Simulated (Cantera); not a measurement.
What does this Cantera script print?

```python
import numpy as np
import cantera as ct

gas = ct.Solution("gri30.yaml")
gas.TPX = 1350, 101325, {'C2H4': 1, 'O2': 1.36, 'N2': 16.4}
reactor = ct.IdealGasConstPressureReactor(gas, energy="on", clone=False)
net = ct.ReactorNet([reactor])
net.rtol, net.atol = 1e-08, 1e-16
show = ['C2H4', 'O2', 'C2H', 'NO2', 'HO2']
times = np.geomspace(7e-06, 0.1, 11)

steps = ct.SolutionArray(gas, extra=["t"])
rows = []
print(f"{'t/s':>10s}{'T/K':>9s}{'P/Pa':>11s}" + "".join(f"{s:>11s}" for s in show))
for t in times:
    while net.time < t:
        t_next = net.step()
        steps.append(gas.state, t=t_next)
    rows.append([np.interp(t, steps.t, y) for y in (steps.T, steps.P, *steps(*show).X.T)])
    print(f"{t:10.3e}{rows[-1][0]:9.1f}{rows[-1][1]:11.4g}" + "".join(f"{x:11.3e}" for x in rows[-1][2:]))
rate = np.gradient(steps.T, steps.t)
print("integrator steps:", len(steps.t))
if steps.T.max() > steps.T[0] + 200:
    print(f"time of steepest temperature rise: {steps.t[rate.argmax()]:.4e} s")
gas.TPX = 1350, 101325, {'C2H4': 1, 'O2': 1.36, 'N2': 16.4}
gas.equilibrate("HP")
print(f"equilibrium (HP): T = {gas.T:.1f} K  " + "  ".join(f"{s} {gas[s].X[0]:.3e}" for s in show))
```

Output:

```
       t/s      T/K       P/Pa       C2H4         O2        C2H        NO2        HO2
 7.000e-06   1350.0  1.013e+05  5.330e-02  7.249e-02  3.999e-18  6.595e-27  4.572e-10
 1.822e-05   1350.0  1.013e+05  5.330e-02  7.249e-02  9.013e-17  8.371e-25  6.598e-09
 4.743e-05   1350.0  1.013e+05  5.330e-02  7.249e-02  2.870e-14  1.535e-20  8.577e-07
 1.235e-04   1699.3  1.013e+05  1.201e-02  2.665e-02  3.654e-06  8.305e-10  8.757e-05
 3.214e-04   1974.3  1.013e+05  1.708e-05  1.217e-04  2.721e-06  1.293e-11  1.971e-08
 8.367e-04   1981.0  1.013e+05  7.352e-06  2.996e-06  1.020e-06  8.000e-12  3.646e-10
 2.178e-03   1981.9  1.013e+05  6.782e-06  2.494e-08  8.263e-07  7.426e-12  1.280e-11
 5.669e-03   1980.8  1.013e+05  6.094e-06  1.657e-08  6.765e-07  7.937e-12  1.016e-11
 1.476e-02   1977.3  1.013e+05  4.297e-06  1.331e-08  4.457e-07  9.660e-12  7.542e-12
 3.842e-02   1972.0  1.013e+05  1.946e-06  9.846e-09  1.885e-07  1.134e-11  4.975e-12
 1.000e-01   1967.0  1.013e+05  2.958e-07  7.494e-09  2.989e-08  1.377e-11  3.474e-12
integrator steps: 1459
time of steepest temperature rise: 1.0178e-04 s
equilibrium (HP): T = 1965.6 K  C2H4 2.438e-17  O2 7.418e-09  C2H 3.357e-18  NO2 4.580e-13  HO2 3.329e-12
```

Computed with Cantera and GRI-Mech 3.0 (53 species, 325 reactions). GRI-Mech 3.0 was tuned for natural gas; its chemistry of ethylene as a main component is partial and can be far from experiment.
